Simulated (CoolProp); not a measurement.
A single-stage vapour-compression cycle with the fluid: evaporating at 321.15 K (dew point), condensing at 374.15 K (bubble point), superheat 0 K, subcooling 0 K, compressor efficiency 0.9, no pressure losses. The same conditions are run with several fluids, on thermodynamics alone (safety and materials aside).

Model: reference Helmholtz-energy equation of state of each fluid (cyclohexane: Zhou 2014; n-hexane: Thol 2019; acetone: Lemmon 2006; R1336mzz(Z): McLinden 2020; chlorine: Thol 2021; c-C4F8 (RC318): Platzer 1990), in CoolProp. The equations of Platzer and Polt are older, rougher fits.

```csv
fluid,cooling COP,pressure ratio,discharge temperature (K),refrigerating effect (kJ/kg),volumetric capacity (kJ/m³)
cyclohexane,4.44,5.33,374.2,267,288
n-hexane,4.08,5.02,374.2,218,364
acetone,4.63,5.01,387.7,389,674
R1336mzz(Z),3.71,4.31,374.1,86.8,966
chlorine,4.04,2.86,425.3,168,7330
c-C4F8 (RC318),1.86,3.41,374.2,23.7,1300
```

The compression ends wet for: cyclohexane; n-hexane; R1336mzz(Z); c-C4F8 (RC318).
